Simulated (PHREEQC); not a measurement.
**Acid rinse or clean (model solution)**

Solution (60 °C): 21 mmol/kgw HBr, 3.4 mmol/kgw ZnSO4 and 22 mmol/kgw MnSO4. Closed to the air; pH follows from the charge balance.

Computed with PHREEQC (ion-association model, phreeqc.dat).

Each row changes one thing in this solution. No solid was allowed to form.

```tsv
case	pH	ionic strength (mol/kgw)	Mn+2 (mol/kgw)	HSO4- (mol/kgw)	SO4-2 (mol/kgw)	MnSO4 (mol/kgw)
as made	2.01	0.0736	0.0154	0.00929	0.00846	0.00664
diluted 100-fold with water	3.71	0.00116	0.000209	9.09e-6	0.000232	1.13e-5
diluted 10-fold with water	2.82	0.00953	0.00179	0.000420	(withheld)	0.000413
MnSO4 from 0.022 to 0.11 mol/kgw	2.35	0.218	0.0553	0.0153	0.0413	0.0547
HBr replaced by SrBr2 at the same molality	5.60	0.110	0.0151	(withheld)	0.0116	0.00688
temperature from 60 to 90 °C	2.12	0.0690	0.0153	0.0118	0.00609	(withheld)
temperature from 60 to 20 °C	1.92	0.0835	0.0166	0.00650	0.0123	0.00543
```

Task: Complete the blanks.

Result: 
- diluted 10-fold with water, SO4-2 (mol/kgw): 0.00165
- HBr replaced by SrBr2 at the same molality, HSO4- (mol/kgw): 2.95e-6
- temperature from 60 to 90 °C, MnSO4 (mol/kgw): 0.00670

Some of these states are supersaturated (in Celestite, for instance). Constants without temperature data keep their 25 °C values here.
